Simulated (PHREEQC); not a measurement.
Predominance of Fe at 10 °C: total Fe 3e-06 mol/kgw, in an inert sodium salt; pH is set by adding NaOH or an inert acid, and the ionic strength runs from 0.10 to 0.63 mol/kgw over the map. No CO2 enters from the air. The second axis is log10 of total S(6) in mol/kgw; Fe is present as Fe(3), under 0.21 atm of O2. Solids allowed: Hematite, Jarosite-Na. Others were left out.  Each point names the form that holds most of the Fe.

The numbers come from PHREEQC with the ion-association model, wateq4f.dat.

```
log total S(6) | pH from 1 to 13 in steps of 0.75
  -0.9 | c  c  a  a  a  a  a  a  a  a  a  a  a  a  a  a  a
 -1.32 | c  c  a  a  a  a  a  a  a  a  a  a  a  a  a  a  a
 -1.73 | c  c  a  a  a  a  a  a  a  a  a  a  a  a  a  a  a
 -2.15 | b  c  a  a  a  a  a  a  a  a  a  a  a  a  a  a  a
 -2.57 | b  b  a  a  a  a  a  a  a  a  a  a  a  a  a  a  a
 -2.98 | b  b  a  a  a  a  a  a  a  a  a  a  a  a  a  a  a
  -3.4 | b  a  a  a  a  a  a  a  a  a  a  a  a  a  a  a  a
 -3.82 | b  a  a  a  a  a  a  a  a  a  a  a  a  a  a  a  a
 -4.23 | b  a  a  a  a  a  a  a  a  a  a  a  a  a  a  a  a
 -4.65 | b  a  a  a  a  a  a  a  a  a  a  a  a  a  a  a  a
 -5.07 | b  a  a  a  a  a  a  a  a  a  a  a  a  a  a  a  a
 -5.48 | b  a  a  a  a  a  a  a  a  a  a  a  a  a  a  a  a
  -5.9 | b  a  a  a  a  a  a  a  a  a  a  a  a  a  a  a  a
```

Key: a = Hematite (solid), b = Fe+3, c = FeSO4+.

Phases and species missing from the database can't appear, and slow reactions may keep a real system off this map. At this temperature some constants are extrapolated from 25 °C, and those without enthalpy data are left unchanged.
